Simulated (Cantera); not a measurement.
A perfectly stirred reactor is fed with C2H6 : O2 : N2 = 1 : 2.19 : 14 (molar parts), equivalence ratio 1.6, at 1.00 bar; it is adiabatic with a 350 K inlet, and is followed from long to short residence time, starting on the burning branch (τ in s: 0.19, 0.08, 0.034, 0.015, 0.0062, 0.0026, 0.0011, 0.00048, 0.0002, 8.7e-05, 3.7e-05).

Model: GRI-Mech 3.0 (53 species, 325 reactions), integrated in Cantera.

Question: Predict: blow-out, bracketed by the residence times tried; x(C2H6) at τ = 0.190 s; x(O2) at τ = 0.190 s; x(CH2O) at τ = 0.190 s; x(NO) at τ = 0.190 s; x(H2O2) at τ = 0.190 s; x(C2H6) at τ = 2.60 ms; x(O2) at τ = 2.60 ms.

Answer: 
| Quantity | Value |
|---|---|
| blow-out, bracketed by the residence times tried | burning at 15.0 ms, out at 6.20 ms |
| x(C2H6) at τ = 0.190 s | 6.57e-5 |
| x(O2) at τ = 0.190 s | 0.00141 |
| x(CH2O) at τ = 0.190 s | 6.10e-6 |
| x(NO) at τ = 0.190 s | 2.18e-7 |
| x(H2O2) at τ = 0.190 s | 8.63e-9 |
| x(C2H6) at τ = 2.60 ms | 0.0582 |
| x(O2) at τ = 2.60 ms | 0.127 |
